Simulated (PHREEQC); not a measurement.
KOH is added in steps, without added water, to 1 kg of water holding 2.8 mmol/kgw NH4HSO4 and 1.7 mmol/kgw BaBr2, at 25 °C. Oxygen alone is held at its pressure in air (log pO2 = -0.68). CO2 from the air is kept out. Solids allowed: Barite. Others were left out.

Base run: PHREEQC, ion-association model, wateq4f.dat. Each further column changes one thing. The table gives HSO4- (mol/kgw).

```json
[
 {"KOH added (mol)": "0", "base": "0.000168", "BaBr2 replaced by NH4Br at the same molality": "0.000377", "BaBr2 left out": "0.000389", "diluted 2-fold with water": "5.08e-5", "no solid may form": "0.000313"},
 {"KOH added (mol)": "0.00096", "base": "0.000116", "BaBr2 replaced by NH4Br at the same molality": "0.000256", "BaBr2 left out": "[?]", "diluted 2-fold with water": "1.69e-5", "no solid may form": "[?]"},
 {"KOH added (mol)": "0.00192", "base": "5.80e-5", "BaBr2 replaced by NH4Br at the same molality": "0.000127", "BaBr2 left out": "0.000132", "diluted 2-fold with water": "4.07e-11", "no solid may form": "0.000105"},
 {"KOH added (mol)": "0.00336", "base": "1.68e-10", "BaBr2 replaced by NH4Br at the same molality": "6.85e-10", "BaBr2 left out": "4.08e-10", "diluted 2-fold with water": "7.62e-13", "no solid may form": "3.15e-10"},
 {"KOH added (mol)": "0.00432", "base": "3.63e-11", "BaBr2 replaced by NH4Br at the same molality": "1.92e-10", "BaBr2 left out": "8.83e-11", "diluted 2-fold with water": "[?]", "no solid may form": "6.80e-11"},
 {"KOH added (mol)": "0.00528", "base": "7.66e-12", "BaBr2 replaced by NH4Br at the same molality": "8.11e-11", "BaBr2 left out": "1.87e-11", "diluted 2-fold with water": "1.79e-13", "no solid may form": "[?]"},
 {"KOH added (mol)": "0.00624", "base": "1.21e-12", "BaBr2 replaced by NH4Br at the same molality": "3.25e-11", "BaBr2 left out": "3.03e-12", "diluted 2-fold with water": "1.28e-13", "no solid may form": "2.40e-12"},
 {"KOH added (mol)": "0.00768", "base": "4.07e-13", "BaBr2 replaced by NH4Br at the same molality": "3.88e-12", "BaBr2 left out": "1.02e-12", "diluted 2-fold with water": "8.82e-14", "no solid may form": "8.17e-13"},
 {"KOH added (mol)": "0.00864", "base": "2.77e-13", "BaBr2 replaced by NH4Br at the same molality": "1.51e-12", "BaBr2 left out": "6.97e-13", "diluted 2-fold with water": "7.28e-14", "no solid may form": "5.60e-13"},
 {"KOH added (mol)": "0.0096", "base": "2.09e-13", "BaBr2 replaced by NH4Br at the same molality": "9.00e-13", "BaBr2 left out": "[?]", "diluted 2-fold with water": "6.18e-14", "no solid may form": "4.25e-13"}
]
```

Question: What belongs in the gaps?

Answer: 
- 0.00096, BaBr2 left out: 0.000265
- 0.00096, no solid may form: 0.000212
- 0.00432, diluted 2-fold with water: 2.95e-13
- 0.00528, no solid may form: 1.45e-11
- 0.0096, BaBr2 left out: 5.25e-13

 In at least one series the solution becomes supersaturated in solids that the run did not let form, among them Barite.
